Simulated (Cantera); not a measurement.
Predominance diagram of Fe at 1327 °C against the partial pressures of O₂ and S₂ (log10, bar). Cantera with NASA thermochemical tables; ideal gases at 1 bar, condensed phases pure. Candidates: Fe(γ), FeO(s), FeS(l), Fe₂O₃(s), Fe₃O₄(s). Only these pure phases compete in this equilibrium. FeO, FeS: taken at fixed stoichiometry.

Question: Which phase is stable at these pairs, and which metal-bearing vapour leads over it? (-3.8, -7.1); (-16.8, -8); (-18.4, -1.8); (-15.2, -7.1); (-20, -1.8); (-16.8, -4.4); (-15.2, -3.6)

Answer: 
```csv
log p(O₂),log p(S₂),phase,chief vapour,log p (bar)
-3.8,-7.1,Fe₃O₄(s),FeO,-9.0
-16.8,-8,Fe(γ),Fe,-6.0
-18.4,-1.8,FeS(l),Fe,-7.2
-15.2,-7.1,Fe(γ),Fe,-6.0
-20,-1.8,FeS(l),Fe,-7.2
-16.8,-4.4,Fe(γ),Fe,-6.0
-15.2,-3.6,FeS(l),Fe,-6.3
```
